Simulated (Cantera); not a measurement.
Standard-state values (1 bar) from the NASA 1993 polynomials, evaluated with Cantera. Values are per mole of reaction as written; species without (g) are pure solids or liquids, kept so even where they would boil at 1 bar.

Problem. Between 300 and 1350 K, where is each reaction favourable under standard conditions?
- K₂CO₃ → O(g) + 2 K + CO₂(g)
- 2 K₂CO₃ → 4 K(g) + 3 O₂(g) + 2 C
- 3 K₂CO₃ → 2 O₃(g) + 6 K(g) + 3 CO(g)

Solution. 
- K₂CO₃ → O(g) + 2 K + CO₂(g): ΔG° is 901 kJ at 300 K and 542 kJ at 1350 K; it stays positive (K < 1). ΔH° is 944 kJ and ΔS° 298 J/K at 1350 K.
- 2 K₂CO₃ → 4 K(g) + 3 O₂(g) + 2 C: ΔG° is 2369 kJ at 300 K and 1453 kJ at 1350 K; it stays positive (K < 1). ΔH° is 2474 kJ and ΔS° 756 J/K at 1350 K.
- 3 K₂CO₃ → 2 O₃(g) + 6 K(g) + 3 CO(g): ΔG° is 3467 kJ at 300 K and 1956 kJ at 1350 K; it stays positive (K < 1). ΔH° is 3657 kJ and ΔS° 1260 J/K at 1350 K.
